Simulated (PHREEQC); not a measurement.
PHREEQC input (ion-association model, phreeqc.dat):

```
SOLUTION 1
  temp 93
  units mol/kgw
  pH 7 charge
  S(-2) 0.0041
  Na 0.0082
  Cl 0.15
END
```

Output (species under 1e-08 mol/kgw left out):

```
Initial solution 1.

-----------------------------Solution composition------------------------------

	Elements           Molality       Moles

	Cl                1.500e-01   1.500e-01
	Na                8.200e-03   8.200e-03
	S(-2)             4.100e-03   4.100e-03

----------------------------Description of solution----------------------------

                                       pH  =   0.953      Charge balance
                                       pe  =   4.000
    Specific Conductance (µS/cm,  93°C)  = 141175
                        Density (g/cm³)  =   0.96628
                               Volume (L)  =   1.04088
                        Activity of water  =   0.995
                 Ionic strength (mol/kgw)  =   1.500e-01
                       Mass of water (kg)  =   1.000e+00
                 Total alkalinity (eq/kg)  =  -1.418e-01
                       Temperature (°C)  =  93.00
                  Electrical balance (eq)  =  -2.694e-17
 Percent error, 100*(Cat-|An|)/(Cat+|An|)  =  -0.00
                               Iterations  =   9
                                  Total H  = 1.111624e+02
                                  Total O  = 5.550622e+01

----------------------------Distribution of species----------------------------

                                               Log       Log       Log    mole V
   Species          Molality    Activity  Molality  Activity     Gamma  cm³/mol

   H+              1.418e-01   1.115e-01    -0.848    -0.953    -0.104      0.00
   H2O             5.551e+01   9.948e-01     1.744    -0.002     0.000     18.70
Cl            1.500e-01
   Cl-             1.500e-01   1.057e-01    -0.824    -0.976    -0.152     17.28
Na            8.200e-03
   Na+             8.200e-03   5.994e-03    -2.086    -2.222    -0.136      0.71
S(-2)         4.100e-03
   H2S             4.100e-03   4.244e-03    -2.387    -2.372     0.015     37.30
   HS-             1.640e-08   1.145e-08    -7.785    -7.941    -0.156     20.83

------------------------------Saturation indices-------------------------------

  Phase               SI** log IAP   log K(366 K,   1 atm)

  H2(g)           -10.18    -13.29   -3.11  H2
  H2O(g)           -0.12     -0.00    0.12  H2O
  H2S(g)           -0.96     -8.89   -7.94  H2S
  Halite           -4.81     -3.20    1.61  NaCl
  O2(g)           -44.81    -47.93   -3.11  O2
  Sulfur            3.94      7.53    3.59  S

**For a gas, SI = log10(fugacity). Fugacity = pressure * phi / 1 atm.
  For ideal gases, phi = 1.
```

Precipitation was switched off in this run. Complexes and solids missing from the database can't appear. Away from 25 °C the constants follow the database's enthalpies or fits; those with neither stay at their 25 °C values. Rows of some solids may be left out of the saturation table. The pe isn't typed and stays at its default of 4, so the indices of metals, sulfur and redox gases mean little. Solids whose constants lack an enthalpy keep their 25 °C log K in the table.
